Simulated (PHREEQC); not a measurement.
Part of a PHREEQC output (ion-association model, phreeqc.dat) (species under 1e-09 mol/kgw left out):

```
Initial solution 1.

-----------------------------Solution composition------------------------------

	Elements           Molality       Moles

	Br                3.450e-02   3.450e-02
	Cl                3.800e-04   3.800e-04
	Li                3.800e-04   3.800e-04
	Na                2.285e-01   2.285e-01
	S(6)              9.700e-02   9.700e-02

----------------------------Description of solution----------------------------

                                       pH  =   7.208      Charge balance
                                       pe  =   4.000
    Specific Conductance (µS/cm,  25°C)  = 17401
                        Density (g/cm³)  =   1.01199
                               Volume (L)  =   1.00529
                        Activity of water  =   0.994
                 Ionic strength (mol/kgw)  =   2.846e-01
                       Mass of water (kg)  =   1.000e+00
                 Total alkalinity (eq/kg)  =  -6.509e-16
                       Temperature (°C)  =  25.00
                  Electrical balance (eq)  =   1.880e-10
 Percent error, 100*(Cat-|An|)/(Cat+|An|)  =   0.00
                               Iterations  =   4
                                  Total H  = 1.110124e+02
                                  Total O  = 5.589422e+01

----------------------------Distribution of species----------------------------

                                               Log       Log       Log    mole V
   Species          Molality    Activity  Molality  Activity     Gamma  cm³/mol

   OH-             2.395e-07   1.624e-07    -6.621    -6.789    -0.169     -3.32
   H+              7.902e-08   6.197e-08    -7.102    -7.208    -0.106      0.00
   H2O             5.551e+01   9.942e-01     1.744    -0.003     0.000     18.07
Br            3.450e-02
   Br-             3.450e-02   2.288e-02    -1.462    -1.641    -0.178     25.00
Cl            3.800e-04
   Cl-             3.800e-04   2.620e-04    -3.420    -3.582    -0.161     18.54
Li            3.800e-04
   Li+             3.493e-04   2.574e-04    -3.457    -3.589    -0.133     -0.95
   LiSO4-          3.069e-05   2.198e-05    -4.513    -4.658    -0.145     (0)
Na            2.285e-01
   Na+             2.079e-01   1.522e-01    -0.682    -0.817    -0.135     -0.83
   NaSO4-          2.060e-02   1.493e-02    -1.686    -1.826    -0.140     18.39
S(6)          9.700e-02
   SO4-2           7.637e-02   1.956e-02    -1.117    -1.709    -0.591     16.41
   NaSO4-          2.060e-02   1.493e-02    -1.686    -1.826    -0.140     18.39
   LiSO4-          3.069e-05   2.198e-05    -4.513    -4.658    -0.145     (0)
   HSO4-           1.604e-07   1.179e-07    -6.795    -6.929    -0.134     40.73

------------------------------Saturation indices-------------------------------

  Phase               SI** log IAP   log K(298 K,   1 atm)

  H2(g)           -22.46    -25.57   -3.10  H2
  H2O(g)           -1.51     -0.00    1.50  H2O
  Halite           -5.97     -4.40    1.57  NaCl
  O2(g)           -38.36    -41.25   -2.89  O2

**For a gas, SI = log10(fugacity). Fugacity = pressure * phi / 1 atm.
  For ideal gases, phi = 1.
```

Problem. What share of the S does its main species hold, and what mean charge does dissolved S carry?

Solution. SO4-2 holds 79 % of the S; over all its species the charge per S is -1.79.

No solid was allowed to form. Rows of some solids may be left out of the saturation table. The pe isn't typed and stays at its default of 4, so the indices of metals, sulfur and redox gases mean little.
